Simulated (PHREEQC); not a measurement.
PHREEQC input (ion-association model, wateq4f.dat):

```
SOLUTION 1
  temp 25
  units mmol/kgw
  pH 7 charge
  S(6) 1.1
  Rb 2.2
  Br 12
  Na 12.066
  Se(6) 0.033
END
```

Output (species under 1e-12 mol/kgw left out):

```
Initial solution 1.

-----------------------------Solution composition------------------------------

	Elements           Molality       Moles

	Br                1.200e-02   1.200e-02
	Na                1.207e-02   1.207e-02
	Rb                2.200e-03   2.200e-03
	S(6)              1.100e-03   1.100e-03
	Se(6)             3.300e-05   3.300e-05

----------------------------Description of solution----------------------------

                                       pH  =   7.009      Charge balance
                                       pe  =   4.000
                        Activity of water  =   1.000
                 Ionic strength (mol/kgw)  =   1.532e-02
                       Mass of water (kg)  =   1.000e+00
                 Total alkalinity (eq/kg)  =   1.957e-18
                       Temperature (°C)  =  25.00
                  Electrical balance (eq)  =  -1.004e-17
 Percent error, 100*(Cat-|An|)/(Cat+|An|)  =  -0.00
                               Iterations  =   4
                                  Total H  = 1.110124e+02
                                  Total O  = 5.551075e+01

----------------------------Distribution of species----------------------------

                                               Log       Log       Log    mole V
   Species          Molality    Activity  Molality  Activity     Gamma  cm³/mol

   OH-             1.161e-07   1.022e-07    -6.935    -6.991    -0.055     (0)
   H+              1.089e-07   9.792e-08    -6.963    -7.009    -0.046      0.00
   H2O             5.551e+01   9.995e-01     1.744    -0.000     0.000     18.07
Br            1.200e-02
   Br-             1.200e-02   1.060e-02    -1.921    -1.975    -0.054     (0)
Na            1.207e-02
   Na+             1.203e-02   1.064e-02    -1.920    -1.973    -0.053     (0)
   NaSO4-          3.926e-05   3.484e-05    -4.406    -4.458    -0.052     (0)
Rb            2.200e-03
   Rb+             2.200e-03   1.944e-03    -2.658    -2.711    -0.054     (0)
S(6)          1.100e-03
   SO4-2           1.061e-03   6.533e-04    -2.974    -3.185    -0.210     (0)
   NaSO4-          3.926e-05   3.484e-05    -4.406    -4.458    -0.052     (0)
   HSO4-           7.033e-09   6.220e-09    -8.153    -8.206    -0.053     (0)
Se(6)         3.300e-05
   SeO4-2          3.300e-05   2.010e-05    -4.481    -4.697    -0.215     (0)
   HSeO4-          1.018e-10   8.996e-11    -9.992   -10.046    -0.054     (0)

------------------------------Saturation indices-------------------------------

  Phase               SI** log IAP   log K(298 K,   1 atm)

  H2(g)           -22.02    -25.17   -3.15  H2
  H2O(g)           -1.51     -0.00    1.51  H2O
  Mirabilite       -6.02     -7.13   -1.11  Na2SO4:10H2O
  O2(g)           -39.15    -42.04   -2.89  O2
  Thenardite       -6.95     -7.13   -0.18  Na2SO4

**For a gas, SI = log10(fugacity). Fugacity = pressure * phi / 1 atm.
  For ideal gases, phi = 1.
```

This is a speciation only: nothing precipitates in the calculation. Rows of some solids may be left out of the saturation table. The pe isn't typed and stays at its default of 4, so the indices of metals, sulfur and redox gases mean little.
